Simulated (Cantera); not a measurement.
## Adiabatic ignition

An adiabatic, constant-pressure homogeneous reactor starts with 2.26 % C2H4, 20.5 % O2, 77.2 % N2, equivalence ratio 0.33, at 1175 K and 17.0 bar.

Model: GRI-Mech 3.0 (53 species, 325 reactions), integrated in Cantera. GRI-Mech 3.0 was tuned for natural gas; its chemistry of ethylene as a main component is partial and can be far from experiment. The pressure lies above the range GRI-Mech 3.0 was tuned for (to about 10 atm).

```json
[
 {"t (s)": "2.00e-6", "T (K)": "1175", "x C2H4": "0.0226", "x O2": "0.205", "x NO2": "<1e-12", "x CO2": "<1e-12", "x C2H6": "<1e-12", "x CH2": "<1e-12", "x N2O": "<1e-12"},
 {"t (s)": "5.26e-6", "T (K)": "1175", "x C2H4": "0.0226", "x O2": "0.205", "x NO2": "<1e-12", "x CO2": "<1e-12", "x C2H6": "<1e-12", "x CH2": "<1e-12", "x N2O": "<1e-12"},
 {"t (s)": "1.38e-5", "T (K)": "1175", "x C2H4": "0.0226", "x O2": "0.205", "x NO2": "<1e-12", "x CO2": "<1e-12", "x C2H6": "<1e-12", "x CH2": "<1e-12", "x N2O": "<1e-12"},
 {"t (s)": "3.64e-5", "T (K)": "1175", "x C2H4": "0.0226", "x O2": "0.205", "x NO2": "<1e-12", "x CO2": "<1e-12", "x C2H6": "<1e-12", "x CH2": "<1e-12", "x N2O": "<1e-12"},
 {"t (s)": "9.58e-5", "T (K)": "1175", "x C2H4": "0.0226", "x O2": "0.205", "x NO2": "<1e-12", "x CO2": "<1e-12", "x C2H6": "<1e-12", "x CH2": "<1e-12", "x N2O": "<1e-12"},
 {"t (s)": "0.000252", "T (K)": "1175", "x C2H4": "0.0226", "x O2": "0.205", "x NO2": "<1e-12", "x CO2": "<1e-12", "x C2H6": "<1e-12", "x CH2": "<1e-12", "x N2O": "<1e-12"},
 {"t (s)": "0.000663", "T (K)": "1175", "x C2H4": "0.0226", "x O2": "0.205", "x NO2": "<1e-12", "x CO2": "<1e-12", "x C2H6": "<1e-12", "x CH2": "<1e-12", "x N2O": "<1e-12"},
 {"t (s)": "0.00174", "T (K)": "1175", "x C2H4": "0.0226", "x O2": "0.205", "x NO2": "<1e-12", "x CO2": "4.62e-11", "x C2H6": "4.29e-11", "x CH2": "<1e-12", "x N2O": "1.13e-11"},
 {"t (s)": "0.00459", "T (K)": "1983", "x C2H4": "<1e-12", "x O2": "0.137", "x NO2": "1.15e-7", "x CO2": "0.0451", "x C2H6": "<1e-12", "x CH2": "<1e-12", "x N2O": "1.32e-6"},
 {"t (s)": "0.0121", "T (K)": "1983", "x C2H4": "<1e-12", "x O2": "0.137", "x NO2": "3.76e-7", "x CO2": "0.0451", "x C2H6": "<1e-12", "x CH2": "<1e-12", "x N2O": "1.32e-6"},
 {"t (s)": "0.0317", "T (K)": "1983", "x C2H4": "<1e-12", "x O2": "0.137", "x NO2": "1.06e-6", "x CO2": "0.0451", "x C2H6": "<1e-12", "x CH2": "<1e-12", "x N2O": "1.32e-6"},
 {"t (s)": "0.0835", "T (K)": "1982", "x C2H4": "<1e-12", "x O2": "0.137", "x NO2": "2.82e-6", "x CO2": "0.0451", "x C2H6": "<1e-12", "x CH2": "<1e-12", "x N2O": "1.32e-6"},
 {"t (s)": "0.220", "T (K)": "1980", "x C2H4": "<1e-12", "x O2": "0.137", "x NO2": "7.18e-6", "x CO2": "0.0451", "x C2H6": "<1e-12", "x CH2": "<1e-12", "x N2O": "1.31e-6"},
 {"t (s)": "0.578", "T (K)": "1977", "x C2H4": "<1e-12", "x O2": "0.136", "x NO2": "1.65e-5", "x CO2": "0.0451", "x C2H6": "<1e-12", "x CH2": "<1e-12", "x N2O": "1.30e-6"},
 {"t (s)": "1.52", "T (K)": "1972", "x C2H4": "<1e-12", "x O2": "0.135", "x NO2": "2.87e-5", "x CO2": "0.0451", "x C2H6": "<1e-12", "x CH2": "<1e-12", "x N2O": "1.29e-6"},
 {"t (s)": "4.00", "T (K)": "1970", "x C2H4": "<1e-12", "x O2": "0.135", "x NO2": "3.33e-5", "x CO2": "0.0451", "x C2H6": "<1e-12", "x CH2": "<1e-12", "x N2O": "1.28e-6"}
]
```
x: mole fraction; the columns are a selection and need not sum to one.

- time of steepest temperature rise = 2.13 ms
- temperature at 4.00 s = 1970 K
- equilibrium temperature = 1970 K
- x(C2H4) at 4.00 s = <1e-12 (gas-phase equilibrium <1e-12)
- x(O2) at 4.00 s = 0.135 (gas-phase equilibrium 0.135)
- x(NO2) at 4.00 s = 3.33e-5 (gas-phase equilibrium 3.34e-5)
